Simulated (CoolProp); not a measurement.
A simple Rankine cycle with CF3OCH3 (HFE-143m): condensing at 297.15 K, boiler at 1.56 MPa, turbine inlet 352.1 K, turbine efficiency 0.8, pump efficiency 0.6, no recuperator. Each further row changes one setting.

Values from CoolProp's reference Helmholtz-energy equation of state, Akasaka 2012.

```csv
case,thermal efficiency (%),net work (kJ/kg),heat in (kJ/kg),turbine exit temperature (K),volume ratio over the turbine
as stated,7.9,17.2,218,317.7,2.95
turbine inlet 372.1 K,7.9,19.3,243,339.4,2.87
condensing temperature 289.15 K,9.3,21.5,230,310.9,3.76
boiler pressure 1.09 MPa,5.4,12.4,228,331.5,1.98
turbine efficiency 0.7,6.8,14.8,218,319.9,2.98
```
